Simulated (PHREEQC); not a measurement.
PHREEQC input (ion-association model, phreeqc.dat):

```
SOLUTION_MASTER_SPECIES
  Tma  Tma+  0  Tma  74.145  # tetramethylammonium, taken as a free cation
SOLUTION_SPECIES
  Tma+ = Tma+
    -log_k 0
    -gamma 4.0 0
SOLUTION 1
  temp 25
  units mol/kgw
  pH 7 charge
  P 0.29
  Na 0.87
  Tma 0.0072
END
```

Output (species under 1e-12 mol/kgw left out):

```
Initial solution 1.

-----------------------------Solution composition------------------------------

	Elements           Molality       Moles

	Na                8.700e-01   8.700e-01
	P                 2.900e-01   2.900e-01
	Tma               7.200e-03   7.200e-03

----------------------------Description of solution----------------------------

                                       pH  =  12.197      Charge balance
                                       pe  =   4.000
    Specific Conductance (µS/cm,  25°C)  = 37349
                        Density (g/cm³)  =   1.04847
                               Volume (L)  =   1.00012
                        Activity of water  =   0.980
                 Ionic strength (mol/kgw)  =   1.694e+00
                       Mass of water (kg)  =   1.000e+00
                 Total alkalinity (eq/kg)  =   5.872e-01
                       Temperature (°C)  =  25.00
                  Electrical balance (eq)  =   8.885e-12
 Percent error, 100*(Cat-|An|)/(Cat+|An|)  =   0.00
                               Iterations  =  10
                                  Total H  = 1.110628e+02
                                  Total O  = 5.669500e+01

----------------------------Distribution of species----------------------------

                                               Log       Log       Log    mole V
   Species          Molality    Activity  Molality  Activity     Gamma  cm³/mol

   OH-             2.878e-02   1.560e-02    -1.541    -1.807    -0.266     -1.06
   H2O             5.551e+01   9.798e-01     1.744    -0.009     0.000     18.07
Na            8.700e-01
   Na+             8.650e-01   6.824e-01    -0.063    -0.166    -0.103      0.02
   NaHPO4-         4.992e-03   3.145e-03    -2.302    -2.502    -0.201    153.49
P             2.900e-01
   PO4-3           2.684e-01   1.676e-03    -0.571    -2.776    -2.204    -14.13
   HPO4-2          1.659e-02   2.364e-03    -1.780    -2.626    -0.846     11.50
   NaHPO4-         4.992e-03   3.145e-03    -2.302    -2.502    -0.201    153.49
   H2PO4-          3.840e-08   2.420e-08    -7.416    -7.616    -0.201     36.33
Tma           7.200e-03
   Tma+            7.200e-03   4.096e-03    -2.143    -2.388    -0.245     (0)

------------------------------Saturation indices-------------------------------

  Phase               SI** log IAP   log K(298 K,   1 atm)

  H2(g)           -32.44    -35.54   -3.10  H2
  H2O(g)           -1.51     -0.01    1.50  H2O
  O2(g)           -18.42    -21.31   -2.89  O2

**For a gas, SI = log10(fugacity). Fugacity = pressure * phi / 1 atm.
  For ideal gases, phi = 1.
```

This is a speciation only: nothing precipitates in the calculation. The ionic strength is past about 0.7 mol/kgw, beyond the range of this activity model, so the values are rough. (CH3)4N+ isn't in the database: it is added as a free cation with an ion size of 4 Å. Rows of some solids may be left out of the saturation table. The pe isn't typed and stays at its default of 4, so the indices of metals, sulfur and redox gases mean little.
